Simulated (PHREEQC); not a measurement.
## Acid mine or pickling water: speciation

Synthetic water in mg/kgw, 25 °C, pH 2.91, pe 11.5: Na 1970; K 161; Ca 251; Mg 231; Cl 1330; S(6) as SO4 8460; Zn 4.92; Al 1020; O(0) (dissolved oxygen) 0.908.

Valence states are taken as typed.

Model: ion-association model, wateq4f.dat, run in PHREEQC.

**Question.** Give the saturation index SI = log(IAP/K) of Gypsum (CaSO4:2H2O), Boehmite (AlOOH), Mirabilite (Na2SO4:10H2O), AlumK (KAl(SO4)2:12H2O), Halite (NaCl), Gibbsite (Al(OH)3), Goslarite (ZnSO4:7H2O), before anything precipitates. Which could form?

**Answer.** Gypsum -0.32; Boehmite -3.09; Mirabilite -3.33; AlumK -4.63; Halite -4.37; Gibbsite -2.62; Goslarite -4.95. All of them are undersaturated. (pH 2.91.)
